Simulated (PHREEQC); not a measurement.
PHREEQC input (ion-association model, phreeqc.dat):

```
SOLUTION 1
  temp 25
  units mol/kgw
  pH 7 charge
  P 0.00135
  B 0.0008
  Na 0.0004
END
```

Output (species under 1e-10 mol/kgw left out):

```
Initial solution 1.

-----------------------------Solution composition------------------------------

	Elements           Molality       Moles

	B                 8.000e-04   8.000e-04
	Na                4.000e-04   4.000e-04
	P                 1.350e-03   1.350e-03

----------------------------Description of solution----------------------------

                                       pH  =   3.105      Charge balance
                                       pe  =   4.000
    Specific Conductance (µS/cm,  25°C)  = 334
                        Density (g/cm³)  =   0.99716
                               Volume (L)  =   1.00304
                        Activity of water  =   1.000
                 Ionic strength (mol/kgw)  =   1.215e-03
                       Mass of water (kg)  =   1.000e+00
                 Total alkalinity (eq/kg)  =  -9.500e-04
                       Temperature (°C)  =  25.00
                  Electrical balance (eq)  =  -4.163e-18
 Percent error, 100*(Cat-|An|)/(Cat+|An|)  =  -0.00
                               Iterations  =  10
                                  Total H  = 1.110185e+02
                                  Total O  = 5.551402e+01

----------------------------Distribution of species----------------------------

                                               Log       Log       Log    mole V
   Species          Molality    Activity  Molality  Activity     Gamma  cm³/mol

   H+              8.150e-04   7.853e-04    -3.089    -3.105    -0.016      0.00
   H2O             5.551e+01   9.999e-01     1.744    -0.000     0.000     18.07
B             8.000e-04
   H3BO3           8.000e-04   8.002e-04    -3.097    -3.097     0.000     39.23
   H2BO3-          6.098e-10   5.864e-10    -9.215    -9.232    -0.017     (0)
Na            4.000e-04
   Na+             4.000e-04   3.847e-04    -3.398    -3.415    -0.017     -1.47
P             1.350e-03
   H2PO4-          1.215e-03   1.169e-03    -2.916    -2.932    -0.017     33.21
   H3PO4           1.351e-04   1.351e-04    -3.869    -3.869     0.000     47.41
   HPO4-2          1.079e-07   9.241e-08    -6.967    -7.034    -0.067      6.72

------------------------------Saturation indices-------------------------------

  Phase               SI** log IAP   log K(298 K,   1 atm)

  H2(g)           -14.26    -17.36   -3.10  H2
  H2O(g)           -1.50     -0.00    1.50  H2O
  O2(g)           -54.77    -57.66   -2.89  O2

**For a gas, SI = log10(fugacity). Fugacity = pressure * phi / 1 atm.
  For ideal gases, phi = 1.
```

No solid was allowed to form. Rows of some solids may be left out of the saturation table. The pe isn't typed and stays at its default of 4, so the indices of metals, sulfur and redox gases mean little.
